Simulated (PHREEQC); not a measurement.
PHREEQC input (ion-association model, wateq4f.dat):

```
SOLUTION_MASTER_SPECIES
  Tma  Tma+  0  Tma  74.145  # tetramethylammonium, taken as a free cation
SOLUTION_SPECIES
  Tma+ = Tma+
    -log_k 0
    -gamma 4.0 0
SOLUTION 1
  temp 25
  units mol/kgw
  pH 7 charge
  Tma 0.0053
  S(6) 0.019
  Cu(2) 0.019
END
```

Output (species under 1e-10 mol/kgw left out):

```
Initial solution 1.

-----------------------------Solution composition------------------------------

	Elements           Molality       Moles

	Cu(2)             1.900e-02   1.900e-02
	S(6)              1.900e-02   1.900e-02
	Tma               5.300e-03   5.300e-03

----------------------------Description of solution----------------------------

                                       pH  =   6.090      Charge balance
                                       pe  =   4.000
                        Activity of water  =   0.999
                 Ionic strength (mol/kgw)  =   5.250e-02
                       Mass of water (kg)  =   1.000e+00
                 Total alkalinity (eq/kg)  =   5.300e-03
                       Temperature (°C)  =  25.00
                  Electrical balance (eq)  =  -2.473e-12
 Percent error, 100*(Cat-|An|)/(Cat+|An|)  =  -0.00
                               Iterations  =   6
                                  Total H  = 1.110177e+02
                                  Total O  = 5.558752e+01

----------------------------Distribution of species----------------------------

                                               Log       Log       Log    mole V
   Species          Molality    Activity  Molality  Activity     Gamma  cm³/mol

   H+              9.537e-07   8.124e-07    -6.021    -6.090    -0.070      0.00
   OH-             1.524e-08   1.232e-08    -7.817    -7.910    -0.092     (0)
   H2O             5.551e+01   9.994e-01     1.744    -0.000     0.000     18.07
Cu(2)         1.900e-02
   Cu+2            8.623e-03   4.108e-03    -2.064    -2.386    -0.322     (0)
   CuSO4           5.204e-03   5.268e-03    -2.284    -2.278     0.005     (0)
   Cu2(OH)2+2      2.491e-03   1.118e-03    -2.604    -2.952    -0.348     (0)
   Cu(OH)2         1.283e-04   1.299e-04    -3.892    -3.886     0.005     (0)
   CuOH+           6.215e-05   5.054e-05    -4.207    -4.296    -0.090     (0)
S(6)          1.900e-02
   SO4-2           1.380e-02   6.281e-03    -1.860    -2.202    -0.342     (0)
   CuSO4           5.204e-03   5.268e-03    -2.284    -2.278     0.005     (0)
   HSO4-           6.065e-07   4.960e-07    -6.217    -6.304    -0.087     (0)
Tma           5.300e-03
   Tma+            5.300e-03   4.310e-03    -2.276    -2.366    -0.090     (0)

------------------------------Saturation indices-------------------------------

  Phase               SI** log IAP   log K(298 K,   1 atm)

  Antlerite         6.71     15.00    8.29  Cu3(OH)4SO4
  Brochantite       9.45     24.79   15.34  Cu4(OH)6SO4
  Chalcanthite     -1.95     -4.59   -2.64  CuSO4:5H2O
  Cu(OH)2           1.15      9.79    8.64  Cu(OH)2
  CuOCuSO4         -6.32      5.21   11.53  CuO:CuSO4
  CuSO4            -7.60     -4.59    3.01  CuSO4
  H2(g)           -20.18    -23.33   -3.15  H2
  H2O(g)           -1.51     -0.00    1.51  H2O
  Langite           8.00     24.79   16.79  Cu4(OH)6SO4:H2O
  O2(g)           -42.83    -45.72   -2.89  O2
  Tenorite          2.17      9.79    7.62  CuO

**For a gas, SI = log10(fugacity). Fugacity = pressure * phi / 1 atm.
  For ideal gases, phi = 1.
```

No solid was allowed to form. Examples of supersaturated solids here: Brochantite, Antlerite. Others may be too. Complexes and solids missing from the database can't appear. (CH3)4N+ isn't in the database: it is added as a free cation with an ion size of 4 Å. Rows of some solids may be left out of the saturation table. The pe isn't typed and stays at its default of 4, so the indices of metals, sulfur and redox gases mean little.
